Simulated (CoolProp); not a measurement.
R1234yf at 293.15 K and 0.0821 MPa is compressed adiabatically to 0.152 MPa with isentropic efficiency 0.7. Each further row changes one setting.

Computed with CoolProp (reference Helmholtz-energy equation of state, Lemmon 2022).

```csv
case,work (kJ/kg),final temperature (K),final density (kg/m³)
as stated,[?],314.9,[?]
efficiency 1,[?],[?],[?]
efficiency 0.65,[?],[?],[?]
```

**Question.** Some entries are withheld; supply them.

**Answer.** 
- as stated, work (kJ/kg): 18.8
- as stated, final density (kg/m³): 6.81
- efficiency 1, work (kJ/kg): 13.2
- efficiency 1, final temperature (K): 308.9
- efficiency 1, final density (kg/m³): 6.96
- efficiency 0.65, work (kJ/kg): 20.3
- efficiency 0.65, final temperature (K): 316.5
- efficiency 0.65, final density (kg/m³): 6.77
